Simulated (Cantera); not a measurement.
# Reactions in the system N-O-Ti

Cantera with NASA thermochemical tables; ideal gases at 1 bar, condensed phases pure. Values are per mole of reaction as written; species without (g) are pure solids or liquids, kept so even where they would boil at 1 bar. TiO: taken at fixed stoichiometry.

N(g) + 2 TiO₂ ⇌ 2 TiO(g) + NO₂(g)

| T (K) | ΔH° (kJ) | ΔS° (J/K) | ΔG° (kJ) | log10 K | condensed phases |
|---|---|---|---|---|---|
| 600 | 1548.2 | 426.8 | 1292.1 | -112.49 | TiO₂(rutile) |
| 800 | 1539.8 | 414.7 | 1208.0 | -78.88 | TiO₂(rutile) |
| 1000 | 1531.4 | 405.3 | 1126.1 | -58.82 | TiO₂(rutile) |
| 1200 | 1522.9 | 397.6 | 1045.8 | -45.52 | TiO₂(rutile) |
| 1400 | 1514.4 | 391.1 | 966.9 | -36.08 | TiO₂(rutile) |
| 1600 | 1505.9 | 385.4 | 889.3 | -29.03 | TiO₂(rutile) |
| 1800 | 1497.3 | 380.3 | 812.7 | -23.58 | TiO₂(rutile) |
| 2000 | 1488.8 | 375.8 | 737.1 | -19.25 | TiO₂(rutile) |
| 2200 | 1343.4 | 307.5 | 666.8 | -15.83 | TiO₂(l) |
| 2400 | 1326.5 | 300.2 | 606.1 | -13.19 | TiO₂(l) |
| 2600 | 1309.9 | 293.5 | 546.7 | -10.98 | TiO₂(l) |

3 NO(g) + Ti₄O₇ ⇌ 4 TiO + 3 NO₂(g)

```tsv
T (K)	ΔH° (kJ)	ΔS° (J/K)	ΔG° (kJ)	log10 K	condensed phases
600	1054.6	9.7	1048.8	-91.30	Ti₄O₇(s), TiO(s)
800	1051.1	4.7	1047.4	-68.39	Ti₄O₇(s), TiO(s)
1000	1049.7	3.0	1046.7	-54.67	Ti₄O₇(s), TiO(s)
1200	1050.5	3.7	1046.0	-45.53	Ti₄O₇(s), TiO(s)
1400	1070.2	19.2	1043.3	-38.93	Ti₄O₇(s), TiO(s)
1600	1075.4	22.7	1039.1	-33.92	Ti₄O₇(s), TiO(s)
1800	1083.0	27.1	1034.2	-30.01	Ti₄O₇(s), TiO(s)
2000	864.4	-84.8	1034.1	-27.01	Ti₄O₇(l), TiO(s)
2200	1025.7	-5.0	1036.6	-24.61	Ti₄O₇(l), TiO(l)
2400	1018.9	-7.9	1037.9	-22.59	Ti₄O₇(l), TiO(l)
2600	1012.3	-10.6	1039.8	-20.89	Ti₄O₇(l), TiO(l)
```

3 TiO₂ + Ti ⇌ 2 Ti₂O₃

```csv
T (K),ΔH° (kJ),ΔS° (J/K),ΔG° (kJ),log10 K,condensed phases
600,-197.5,-5.8,-194.0,16.89,"TiO₂(rutile), Ti(α), Ti₂O₃(s)"
800,-190.3,4.5,-193.9,12.66,"TiO₂(rutile), Ti(α), Ti₂O₃(s)"
1000,-183.1,12.5,-195.6,10.22,"TiO₂(rutile), Ti(α), Ti₂O₃(s)"
1200,-180.4,15.2,-198.6,8.64,"TiO₂(rutile), Ti(β), Ti₂O₃(s)"
1400,-172.6,21.2,-202.3,7.55,"TiO₂(rutile), Ti(β), Ti₂O₃(s)"
1600,-165.3,26.1,-207.0,6.76,"TiO₂(rutile), Ti(β), Ti₂O₃(s)"
1800,-158.5,30.1,-212.6,6.17,"TiO₂(rutile), Ti(β), Ti₂O₃(s)"
2000,-167.4,25.6,-218.6,5.71,"TiO₂(rutile), Ti(l), Ti₂O₃(s)"
2200,-158.3,30.6,-225.6,5.36,"TiO₂(l), Ti(l), Ti₂O₃(l)"
2400,-165.1,27.7,-231.5,5.04,"TiO₂(l), Ti(l), Ti₂O₃(l)"
2600,-172.0,24.9,-236.7,4.76,"TiO₂(l), Ti(l), Ti₂O₃(l)"
```

2 Ti + 3 NO₂(g) ⇌ 3 NO(g) + Ti₂O₃

```tsv
T (K)	ΔH° (kJ)	ΔS° (J/K)	ΔG° (kJ)	log10 K	condensed phases
600	-1338.3	-46.7	-1310.2	114.06	Ti(α), Ti₂O₃(s)
800	-1331.9	-37.5	-1301.9	85.00	Ti(α), Ti₂O₃(s)
1000	-1326.5	-31.5	-1295.0	67.64	Ti(α), Ti₂O₃(s)
1200	-1330.5	-34.8	-1288.8	56.10	Ti(β), Ti₂O₃(s)
1400	-1324.6	-30.2	-1282.3	47.84	Ti(β), Ti₂O₃(s)
1600	-1319.9	-27.1	-1276.6	41.67	Ti(β), Ti₂O₃(s)
1800	-1316.5	-25.1	-1271.4	36.89	Ti(β), Ti₂O₃(s)
2000	-1344.5	-39.4	-1265.6	33.05	Ti(l), Ti₂O₃(s)
2200	-1240.6	9.7	-1261.9	29.96	Ti(l), Ti₂O₃(l)
2400	-1241.2	9.4	-1263.8	27.51	Ti(l), Ti₂O₃(l)
2600	-1242.1	9.1	-1265.6	25.43	Ti(l), Ti₂O₃(l)
```
